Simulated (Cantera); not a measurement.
An isothermal, constant-pressure homogeneous reactor starts with C2H4 : O2 : N2 = 0.015 : 0.0036 : 1 (molar parts), equivalence ratio 12, at 1150 K and 1000000 Pa.

Computed with Cantera and GRI-Mech 3.0 (53 species, 325 reactions). GRI-Mech 3.0 was tuned for natural gas; its chemistry of ethylene as a main component is partial and can be far from experiment. GRI-Mech 3.0 stops at C3 and has no aromatics, soot or wall deposition, so with more carbon than oxygen in the feed, carbon stays in small species such as C2H2 where larger ones or solid carbon would form.

**Question.** Predict: x(C2H4) at 60.0 s; x(H) at 60.0 s; x(HCN) at 60.0 s; x(CO) at 60.0 s.

**Answer.** 
```json
{
  "x(C2H4) at 60.0 s": "0.00503 (gas-phase equilibrium 0.000960)",
  "x(H) at 60.0 s": "5.19e-9 (gas-phase equilibrium 1.50e-9)",
  "x(HCN) at 60.0 s": "1.22e-9 (gas-phase equilibrium 0.00971)",
  "x(CO) at 60.0 s": "0.00507 (gas-phase equilibrium 0.00701)"
}
```
